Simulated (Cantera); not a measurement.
Source: NASA polynomial tables (part measured, part estimated), evaluated in Cantera. Values are per mole of reaction as written; species without (g) are pure solids or liquids, kept so even where they would boil at 1 bar.

**Question.** Between 400 and 1900 K, where is each reaction favourable under standard conditions?
- O2(g) + 2 CrN ⇌ 2 NO(g) + 2 Cr
- CrN + 2 O(g) ⇌ NO2(g) + Cr
- 4 Cr + 2 NO(g) ⇌ 2 Cr2N + O2(g)

**Answer.** 
- O2(g) + 2 CrN ⇌ 2 NO(g) + 2 Cr: ΔG° is 342 kJ at 400 K and 85 kJ at 1900 K; it stays positive (K < 1). ΔH° is 410 kJ and ΔS° 171 J/K at 1900 K.
- CrN + 2 O(g) ⇌ NO2(g) + Cr: ΔG° is -308 kJ at 400 K and -129 kJ at 1900 K; it stays negative (K > 1). ΔH° is -361 kJ and ΔS° -122 J/K at 1900 K.
- 4 Cr + 2 NO(g) ⇌ 2 Cr2N + O2(g): ΔG° is -361 kJ at 400 K and -121 kJ at 1900 K; it stays negative (K > 1). ΔH° is -412 kJ and ΔS° -153 J/K at 1900 K.
